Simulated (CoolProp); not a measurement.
The fluid at 283.34 K and 1.67 MPa flows at 1.1 m/s in a round tube of 100 mm bore and 15 µm roughness, fully developed (64/Re and Nu = 3.66 if laminar; Colebrook and Gnielinski if turbulent). The same conditions are run with several fluids, on thermodynamics alone (safety and materials aside).

The numbers come from the reference Helmholtz-energy equation of state of each fluid (R407C: Lemmon 2003; propane: Lemmon 2009; c-C4F8 (RC318): Platzer 1990; n-dodecane: Lemmon 2004; n-octane: Beckmüller 2019) in CoolProp. The equations of Platzer and Polt are older, rougher fits. Blends and air are pseudo-pure fits.

```tsv
fluid	Reynolds number	Darcy friction factor	pressure drop (Pa/m)	heat-transfer coefficient (W/(m² K))	mass flow (kg/h)
R407C	715000	___	105	2210	37400
propane	494000	___	46.8	1740	___
c-C4F8 (RC318)	368000	0.0155	146	___	___
n-dodecane	___	0.0219	100	___	23600
n-octane	124000	0.0181	77.8	___	22100
```

Task: What belongs in the gaps?

Result: 
- R407C, Darcy friction factor: 0.0145
- propane, Darcy friction factor: 0.0150
- propane, mass flow (kg/h): 16100
- c-C4F8 (RC318), heat-transfer coefficient (W/(m² K)): 1410
- c-C4F8 (RC318), mass flow (kg/h): 48700
- n-dodecane, Reynolds number: 45200
- n-dodecane, heat-transfer coefficient (W/(m² K)): 736
- n-octane, heat-transfer coefficient (W/(m² K)): 1160

Transport values come from each fluid's own correlations; those of c-C4F8 (RC318) are estimates that may be off by 10 % or more.
